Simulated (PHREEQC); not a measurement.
Consider water at 20 °C with 110 mmol/kgw NaH2PO4, 98 mmol/kgw Na2HPO4 and 0.033 mmol/kgw KCl. It is in equilibrium with CO2 at log p = -1 (atm). Otherwise closed; pH follows from the charge balance.

Model: ion-association model, phreeqc.dat, run in PHREEQC.

Precipitation was switched off in this run.

Question: Order these P species by the share of P that they hold, largest first: NaHPO4-, HPO4-2, H2PO4-.

Answer: H2PO4- (57 %), HPO4-2 (37 %), NaHPO4- (5.3 %)

The pH is 6.57 and the ionic strength 0.372 mol/kgw.
